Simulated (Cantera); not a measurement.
**Reactions in the system C-H-O-Ta**

Source: NASA polynomial tables (part measured, part estimated), evaluated in Cantera. Values are per mole of reaction as written; species without (g) are pure solids or liquids, kept so even where they would boil at 1 bar.

TaO2(g) + 2 CH3OH(g) ⇌ 2 H2O2(g) + C2H4(g) + Ta

| T (K) | ΔH° (kJ) | ΔS° (J/K) | ΔG° (kJ) | log10 K |
|---|---|---|---|---|
| 300 | 382.6 | -29.9 | 391.6 | -68.18 |
| 2000 | 405.5 | -0.8 | 407.0 | -10.63 |
| 2100 | 406.6 | -0.2 | 407.1 | -10.12 |
| 2200 | 407.9 | 0.4 | 407.0 | -9.66 |
| 2300 | 409.2 | 1.0 | 407.0 | -9.24 |
| 2400 | 410.6 | 1.5 | 406.9 | -8.85 |
| 2500 | 412.0 | 2.1 | 406.7 | -8.50 |
| 2600 | 413.5 | 2.7 | 406.4 | -8.17 |
| 2700 | 415.2 | 3.3 | 406.1 | -7.86 |
| 2800 | 416.9 | 4.0 | 405.8 | -7.57 |
